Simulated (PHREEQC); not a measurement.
PHREEQC input (ion-association model, phreeqc.dat):

```
SOLUTION 1
  temp 25
  units mmol/kgw
  pH 7 charge
  F 9.5
  N(-3) 8.2
  S(6) 0.25
END
```

Output:

```
Initial solution 1.

-----------------------------Solution composition------------------------------

	Elements           Molality       Moles

	F                 9.500e-03   9.500e-03
	N(-3)             8.200e-03   8.200e-03
	S(6)              2.500e-04   2.500e-04

----------------------------Description of solution----------------------------

                                       pH  =   3.825      Charge balance
                                       pe  =   4.000
    Specific Conductance (µS/cm,  25°C)  = 1056
                        Density (g/cm³)  =   0.99723
                               Volume (L)  =   1.00313
                        Activity of water  =   1.000
                 Ionic strength (mol/kgw)  =   8.577e-03
                       Mass of water (kg)  =   1.000e+00
                 Total alkalinity (eq/kg)  =  -1.800e-03
                       Temperature (°C)  =  25.00
                  Electrical balance (eq)  =   1.114e-14
 Percent error, 100*(Cat-|An|)/(Cat+|An|)  =   0.00
                               Iterations  =   8
                                  Total H  = 1.110470e+02
                                  Total O  = 5.550722e+01

----------------------------Distribution of species----------------------------

                                               Log       Log       Log    mole V
   Species          Molality    Activity  Molality  Activity     Gamma  cm³/mol

   H+              1.630e-04   1.496e-04    -3.788    -3.825    -0.037      0.00
   OH-             7.461e-11   6.763e-11   -10.127   -10.170    -0.043     -4.04
   H2O             5.551e+01   9.997e-01     1.744    -0.000     0.000     18.07
F             9.500e-03
   F-              7.818e-03   7.086e-03    -2.107    -2.150    -0.043     -1.26
   HF              1.587e-03   1.590e-03    -2.799    -2.799     0.001     12.50
   HF2-            4.761e-05   4.323e-05    -4.322    -4.364    -0.042     22.12
H(0)          3.164e-19
   H2              1.582e-19   1.585e-19   -18.801   -18.800     0.001     28.61
N(-3)         8.200e-03
   NH4+            8.183e-03   7.397e-03    -2.087    -2.131    -0.044     18.02
   NH4SO4-         1.660e-05   1.507e-05    -4.780    -4.822    -0.042     37.69
   NH3             2.812e-08   2.817e-08    -7.551    -7.550     0.001     24.42
O(0)          0.000e+00
   O2              0.000e+00   0.000e+00   -54.781   -54.780     0.001     30.40
S(6)          2.500e-04
   SO4-2           2.309e-04   1.581e-04    -3.637    -3.801    -0.164     14.74
   NH4SO4-         1.660e-05   1.507e-05    -4.780    -4.822    -0.042     37.69
   HSO4-           2.534e-06   2.300e-06    -5.596    -5.638    -0.042     40.33

------------------------------Saturation indices-------------------------------

  Phase               SI** log IAP   log K(298 K,   1 atm)

  H2(g)           -15.70    -18.80   -3.10  H2
  H2O(g)           -1.50     -0.00    1.50  H2O
  NH3(g)           -9.35     -7.55    1.80  NH3
  O2(g)           -51.89    -54.78   -2.89  O2

**For a gas, SI = log10(fugacity). Fugacity = pressure * phi / 1 atm.
  For ideal gases, phi = 1.
```

This is a speciation only: nothing precipitates in the calculation. Rows of some solids may be left out of the saturation table. The pe isn't typed and stays at its default of 4, so the indices of metals, sulfur and redox gases mean little.
